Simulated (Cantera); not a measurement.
What does this Cantera script print?

```python
import numpy as np
import cantera as ct

gas = ct.Solution("gri30.yaml")
gas.TP = 300, 101325
flame = ct.CounterflowDiffusionFlame(gas, width=0.02)
flame.fuel_inlet.X, flame.fuel_inlet.T = {'C2H6': 1, 'N2': 0.46}, 598
flame.oxidizer_inlet.X, flame.oxidizer_inlet.T = {'O2': 0.19, 'N2': 0.81}, 600
flame.set_refine_criteria(ratio=3, slope=0.12, curve=0.24, prune=0.03)
show = ['OH', 'H', 'NO', 'CO', 'C2H2']

rows = []
print(f"{'mdot':>8s}{'a_max':>10s}{'a_mean':>10s}{'Tmax/K':>9s}" + "".join(f"{s:>11s}" for s in show) + "   (peak mole fractions)")
for i, mdot in enumerate([0.25, 0.37, 0.53, 0.78, 1.1, 1.6, 2.4]):  # kg/m2/s on the oxidiser side
    flame.oxidizer_inlet.mdot, flame.fuel_inlet.mdot = mdot, 1.2 * mdot
    flame.solve(loglevel=0, auto=(i == 0))
    if flame.T.max() < max(598, 600) + 100:
        print(f"{mdot:8.3g}  no burning solution found from the previous one")
        break
    dT = np.abs(np.gradient(flame.T, flame.grid))
    rows.append([flame.strain_rate("max"), flame.strain_rate("mean"), flame.T.max(),
                 *(flame.X[gas.species_index(s)].max() for s in show), max(dT[0], dT[-1]) / dT.max()])
    print(f"{mdot:8.3g}{rows[-1][0]:10.1f}{rows[-1][1]:10.1f}{rows[-1][2]:9.1f}" + "".join(f"{x:11.3e}" for x in rows[-1][3:-1]))
```

It prints:

```
    mdot     a_max    a_mean   Tmax/K         OH          H         NO         CO       C2H2   (peak mole fractions)
    0.25     231.5      46.4   2036.4  6.835e-03  4.348e-03  2.373e-04  5.531e-02  3.592e-02
    0.37     331.2      68.7   2012.0  6.785e-03  4.680e-03  2.175e-04  5.513e-02  3.378e-02
    0.53     460.5      98.4   1990.6  6.706e-03  4.973e-03  1.972e-04  5.506e-02  3.176e-02
    0.78     656.6     144.8   1969.6  6.599e-03  5.274e-03  1.737e-04  5.531e-02  2.964e-02
     1.1     898.8     204.2   1947.0  6.403e-03  5.468e-03  1.487e-04  5.566e-02  2.738e-02
     1.6    1265.3     297.0   1919.3  6.093e-03  5.590e-03  1.185e-04  5.650e-02  2.454e-02
     2.4    1828.7     445.5   1881.4  5.570e-03  5.530e-03  8.298e-05  5.814e-02  2.072e-02
```

Cantera simulation using GRI-Mech 3.0 (53 species, 325 reactions); the numbers are that mechanism's predictions, not measurements. GRI-Mech 3.0 has no aromatics or soot, which form on the fuel side of real flames. The maximum strain rate includes the flame's own expansion and is several times the mean.
